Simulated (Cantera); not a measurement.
**Stirred combustor or abatement burner**

A perfectly stirred reactor is fed with C₂H₆ : O₂ : N₂ = 1 : 3.89 : 14.6 (molar parts), at 1.00 bar; it is adiabatic with a 425 K inlet, and is followed from long to short residence time, starting on the burning branch (τ in s: 0.11, 0.047, 0.019, 0.008, 0.0033, 0.0014, 0.00056, 0.00023, 9.5e-05, 3.9e-05, 1.6e-05).

Model: GRI-Mech 3.0 (53 species, 325 reactions), integrated in Cantera.

| τ (s) | T (K) | x C₂H₆ | x O₂ | x H | x O | x H₂O |
|---|---|---|---|---|---|---|
| 0.11 | 2233 | 1.87e-7 | 0.0213 | 0.000383 | 0.000636 | 0.145 |
| 0.047 | 2221 | 4.24e-7 | 0.0222 | 0.000511 | 0.000786 | 0.144 |
| 0.019 | 2195 | 9.95e-7 | 0.0236 | 0.000810 | 0.00109 | 0.143 |
| 0.0080 | 2157 | 2.19e-6 | 0.0254 | 0.00136 | 0.00159 | 0.140 |
| 0.0033 | 2107 | 4.77e-6 | 0.0276 | 0.00230 | 0.00233 | 0.138 |
| 0.0014 | 2049 | 1.01e-5 | 0.0300 | 0.00362 | 0.00321 | 0.134 |
| 0.00056 | 1981 | 2.30e-5 | 0.0330 | 0.00538 | 0.00418 | 0.131 |
| 0.00023 | 1909 | 5.54e-5 | 0.0369 | 0.00693 | 0.00481 | 0.128 |
| 9.5e-5 | 1821 | 0.000167 | 0.0444 | 0.00697 | 0.00421 | 0.125 |
| 3.9e-5 | 425 | 0.0513 | 0.200 | <1e-12 | <1e-12 | <1e-12 |
| 1.6e-5 | 425 | 0.0513 | 0.200 | <1e-12 | <1e-12 | <1e-12 |
x: mole fraction; the columns are a selection and need not sum to one.
